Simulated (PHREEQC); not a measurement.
PHREEQC input (ion-association model, wateq4f.dat):

```
SOLUTION 1
  temp 50
  units mmol/kgw
  pH 7 charge
  Se(6) 4
  N(-3) 0.33
  Cl 6.3
  Fe(3) 2.1
  C(4) 0.44
  Na 0.44
END
```

Output (species under 1e-08 mol/kgw left out):

```
Initial solution 1.

-----------------------------Solution composition------------------------------

	Elements           Molality       Moles

	C(4)              4.400e-04   4.400e-04
	Cl                6.300e-03   6.300e-03
	Fe(3)             2.100e-03   2.100e-03
	N(-3)             3.300e-04   3.300e-04
	Na                4.400e-04   4.400e-04
	Se(6)             4.000e-03   4.000e-03

----------------------------Description of solution----------------------------

                                       pH  =   2.169      Charge balance
                                       pe  =   4.000
                        Activity of water  =   1.000
                 Ionic strength (mol/kgw)  =   1.931e-02
                       Mass of water (kg)  =   1.000e+00
                 Total alkalinity (eq/kg)  =  -1.143e-02
                       Total CO2 (mol/kg)  =   4.400e-04
                       Temperature (°C)  =  50.00
                  Electrical balance (eq)  =  -1.948e-14
 Percent error, 100*(Cat-|An|)/(Cat+|An|)  =  -0.00
                               Iterations  =  11
                                  Total H  = 1.110240e+02
                                  Total O  = 5.552462e+01

----------------------------Distribution of species----------------------------

                                               Log       Log       Log    mole V
   Species          Molality    Activity  Molality  Activity     Gamma  cm³/mol

   H+              7.643e-03   6.773e-03    -2.117    -2.169    -0.052      0.00
   H2O             5.551e+01   9.996e-01     1.744    -0.000     0.000     18.23
C(4)          4.400e-04
   CO2             4.400e-04   4.419e-04    -3.357    -3.355     0.002     (0)
   HCO3-           3.873e-08   3.378e-08    -7.412    -7.471    -0.059     (0)
Cl            6.300e-03
   Cl-             6.187e-03   5.344e-03    -2.209    -2.272    -0.064     (0)
   FeCl+2          1.111e-04   6.371e-05    -3.954    -4.196    -0.241     (0)
   FeCl2+          8.445e-07   7.320e-07    -6.073    -6.136    -0.062     (0)
Fe(3)         2.100e-03
   FeOH+2          1.227e-03   7.040e-04    -2.911    -3.152    -0.241     (0)
   Fe+3            5.635e-04   1.900e-04    -3.249    -3.721    -0.472     (0)
   FeCl+2          1.111e-04   6.371e-05    -3.954    -4.196    -0.241     (0)
   Fe(OH)2+        9.463e-05   8.253e-05    -4.024    -4.083    -0.059     (0)
   Fe2(OH)2+4      5.073e-05   5.143e-06    -4.295    -5.289    -0.994     (0)
   FeCl2+          8.445e-07   7.320e-07    -6.073    -6.136    -0.062     (0)
   Fe3(OH)4+5      3.773e-07   1.056e-08    -6.423    -7.976    -1.553     (0)
N(-3)         3.300e-04
   NH4+            3.300e-04   2.860e-04    -3.481    -3.544    -0.062     (0)
Na            4.400e-04
   Na+             4.400e-04   3.821e-04    -3.357    -3.418    -0.061     (0)
Se(6)         4.000e-03
   SeO4-2          2.893e-03   1.632e-03    -2.539    -2.787    -0.249     (0)
   HSeO4-          1.107e-03   9.595e-04    -2.956    -3.018    -0.062     (0)

------------------------------Saturation indices-------------------------------

  Phase               SI** log IAP   log K(323 K,   1 atm)

  CO2(g)           -1.64     -3.35   -1.71  CO2
  Fe(OH)2.7Cl.3     4.49      1.45   -3.04  Fe(OH)2.7Cl0.3
  Fe(OH)3(a)       -2.11      2.79    4.89  Fe(OH)3
  Goethite          4.61      2.79   -1.82  FeOOH
  H2(g)           -12.34    -15.59   -3.25  H2
  H2O(g)           -0.91     -0.00    0.91  H2O
  Halite           -7.32     -5.69    1.63  NaCl
  Hematite         11.33      5.57   -5.76  Fe2O3
  Maghemite        -0.81      5.57    6.39  Fe2O3
  Nahcolite       -10.55    -10.89   -0.34  NaHCO3
  Natron          -21.90    -22.31   -0.42  Na2CO3:10H2O
  NH3(g)          -11.22     -9.91    1.31  NH3
  O2(g)           -50.73    -53.76   -3.03  O2
  Thermonatrite   -22.28    -22.31   -0.03  Na2CO3:H2O
  Trona           -31.39    -33.20   -1.82  NaHCO3:Na2CO3:2H2O

**For a gas, SI = log10(fugacity). Fugacity = pressure * phi / 1 atm.
  For ideal gases, phi = 1.
```

No solid was allowed to form. Saturation is exceeded, for instance for Hematite (slow to form), Goethite (slow to form); the values hold only as long as no solid forms. Constants without temperature data keep their 25 °C values here. Rows of some solids may be left out of the saturation table. The pe isn't typed and stays at its default of 4, so the indices of metals, sulfur and redox gases mean little. Solids whose constants lack an enthalpy keep their 25 °C log K in the table.
